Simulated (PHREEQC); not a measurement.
Predominance of As at 25 °C: total As 2e-06 mol/kgw, P 0.00015, in an inert sodium salt; pH is set by adding NaOH or an inert acid, and the ionic strength runs from 0.0015 to 0.14 mol/kgw over the map. No CO2 enters from the air. The second axis is pe, inside the stability field of water, with full redox equilibrium. The run lets Arsenolite, As_native precipitate or redissolve, and no other solid.  Each point names the form that holds most of the As.

Model: ion-association model, wateq4f.dat, run in PHREEQC.

Problem. Which form predominates at each of these points? (1) pH 1, pe 12.5 (Eh 0.74 V); (2) pH 5, pe 0.5 (Eh 0.03 V); (3) pH 10, pe 3.5 (Eh 0.21 V).

Solution. (1) H3AsO4 (aq); (2) H3AsO3 (aq); (3) HAsO4-2.

Phases and species missing from the database can't appear, and slow reactions may keep a real system off this map. H3PO4, which wateq4f.dat lacks, is added to it with the constant of phreeqc.dat.
